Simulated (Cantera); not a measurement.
Cantera run:

```python
import numpy as np
import cantera as ct

gas_names = """
    C CN CO CO2 C2 CCN CNC C2N2 C2O C3 C3O2 C4 C4N2 C5 N NCO NO NO2 NO3 N2 N2O O O2 O3 Si SiC SiC2 SiN
    SiO SiO2 Si2 Si2C Si2N Si3
""".split()
cond_names = """
    C(gr) Si(cr) Si(L) SiC(b) SiO2(Lqz) SiO2(hqz) SiO2(L) Si2N2O(s) Si3N4(a)
""".split()


def load(file, names, dense=False):
    # The tables refer to 1 bar. Condensed volumes are neglected.
    table = {s.name: s for s in ct.Species.list_from_file(file)}
    out = []
    for n in names:
        d = dict(table[n].input_data)
        d["thermo"] = dict(d["thermo"], **{"reference-pressure": 1e5})
        if dense:
            d["equation-of-state"] = {"model": "constant-volume", "density": "1e6 g/cm^3"}
        out.append(ct.Species.from_dict(d))
    return out


gas = ct.Solution(thermo="ideal-gas", species=load("nasa_gas.yaml", gas_names))
cond = {s.name: ct.Solution(thermo="fixed-stoichiometry", species=[s], name=s.name)
        for s in load("nasa_condensed.yaml", cond_names, dense=True)}
atoms = {
    'SiC': {'Si': 1, 'C': 1},
    'CO2': {'C': 1, 'O': 2},
    'N2': {'N': 2},
}
top_T = {'C(gr)': 4500, 'SiC(b)': 3050, 'Si2N2O(s)': 2100, 'Si3N4(a)': 2400}  # K; cautious upper limits of use, not melting points


def equilibrate(T, P, feed):
    n = {}
    for name, mol in feed.items():
        for a, k in atoms[name].items():
            n[a] = n.get(a, 0.0) + k * mol
    gas.TPX = T, P, n
    mass = sum(n.values()) * gas.mean_molecular_weight
    gas.equilibrate("TP")
    valid = [c for c in cond.values() if c.min_temp <= T <= top_T.get(c.name, c.max_temp)]
    mix = ct.Mixture([(gas, mass / gas.mean_molecular_weight)] + [(c, 0.0) for c in valid])
    mix.T, mix.P = T, P
    mix.equilibrate("TP", solver="vcs", rtol=1e-11, max_steps=5000)
    return mix


results = []
T = 1325  # K
P = 100000  # Pa
for m in [3.5, 5.2, 7.6, 11, 17, 25, 36, 54, 79, 120]:
    feed = {'SiC': 1, 'CO2': 0.73, 'N2': m}  # mol
    mix = equilibrate(T, P, feed)
    results.append((T, P, feed, dict(zip(mix.species_names, mix.species_moles))))

top = {s: max(r[3][s] / sum(r[3][g] for g in gas_names) for r in results) for s in gas_names}
cols = sorted((s for s in top if top[s] > 1e-05), key=lambda s: -top[s])[:6]
seen = [c for c in cond_names if any(r[3].get(c, 0) > 1e-12 for r in results)]
print("log10 of partial pressures in bar; condensed amounts in mol")
print(f"{'n(N2)':>10s}" + "".join(f"{s[:9]:>10s}" for s in cols + seen))
for T, P, feed, n in results:
    ng = sum(n[g] for g in gas_names)
    print(f"{feed['N2']:10.4g}" + "".join(f"{np.log10(max(n[s] / ng * P / 1e5, 1e-99)):10.3f}" for s in cols)
          + "".join(f"{n.get(c, 0):10.4g}" for c in seen))
```

It prints:

```
log10 of partial pressures in bar; condensed amounts in mol
     n(N2)        N2        CO       CO2     C(gr) SiO2(hqz) Si2N2O(s)
       3.5    -0.031    -1.165    -4.742     1.492    0.4812    0.2594
       5.2    -0.031    -1.165    -4.742      1.37    0.3998    0.3001
       7.6    -0.031    -1.165    -4.742     1.198     0.285    0.3575
        11    -0.031    -1.165    -4.742    0.9537    0.1223    0.4388
        17    -0.025    -1.260    -4.933    0.7702         0       0.5
        25    -0.017    -1.424    -5.261    0.7701         0       0.5
        36    -0.012    -1.580    -5.573    0.7701         0       0.5
        54    -0.008    -1.754    -5.921    0.7701         0       0.5
        79    -0.005    -1.918    -6.249      0.77         0       0.5
       120    -0.003    -2.099    -6.610      0.77         0       0.5
```

Cantera equilibrium calculation (NASA polynomials, part measured and part estimated; ideal gas, pure solids and liquids). N2 is the only nitrogen source here; it is nearly inert below about 1500 K, so the nitride shown seldom forms there in practice. Mutual solubility and eutectic melting of coexisting phases are not modelled. The tables hold silica as quartz up to 1696 K and as liquid above; real silica turns to tridymite and cristobalite and melts near 1996 K.
